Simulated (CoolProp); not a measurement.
A single-stage vapour-compression cycle with the fluid: evaporating at 209.15 K (dew point), condensing at 276.15 K (bubble point), superheat 10 K, subcooling 5 K, compressor efficiency 0.6, no pressure losses. The same conditions are run with several fluids, on thermodynamics alone (safety and materials aside).

Model: reference Helmholtz-energy equation of state of each fluid (R410A: Lemmon 2003; ammonia: Gao 2020; hydrogen sulfide: Lemmon 2006; R134a: Tillner-Roth 1994; CHF3 (R23): Penoncello 2003; R1234yf: Lemmon 2022), in CoolProp. Blends and air are pseudo-pure fits.

Task: Rank R410A, ammonia, hydrogen sulfide, R134a, CHF3 (R23), R1234yf by cooling COP, highest first.

Result: R134a (1.46), R1234yf (1.42), R410A (1.41), hydrogen sulfide (1.37), ammonia (1.33), CHF3 (R23) (1.24)

```json
[
 {"fluid": "R410A", "pressure ratio": "17.3", "discharge temperature (K)": "399.4", "refrigerating effect (kJ/kg)": "203", "volumetric capacity (kJ/m³)": "421"},
 {"fluid": "ammonia", "pressure ratio": "28.7", "discharge temperature (K)": "610.7", "refrigerating effect (kJ/kg)": "1200", "volumetric capacity (kJ/m³)": "188"},
 {"fluid": "hydrogen sulfide", "pressure ratio": "13.5", "discharge temperature (K)": "528.6", "refrigerating effect (kJ/kg)": "435", "volumetric capacity (kJ/m³)": "693"},
 {"fluid": "R134a", "pressure ratio": "26.7", "discharge temperature (K)": "363.5", "refrigerating effect (kJ/kg)": "168", "volumetric capacity (kJ/m³)": "116"},
 {"fluid": "CHF3 (R23)", "pressure ratio": "10.4", "discharge temperature (K)": "387.2", "refrigerating effect (kJ/kg)": "142", "volumetric capacity (kJ/m³)": "1520"},
 {"fluid": "R1234yf", "pressure ratio": "21.2", "discharge temperature (K)": "331.9", "refrigerating effect (kJ/kg)": "130", "volumetric capacity (kJ/m³)": "135"}
]
```
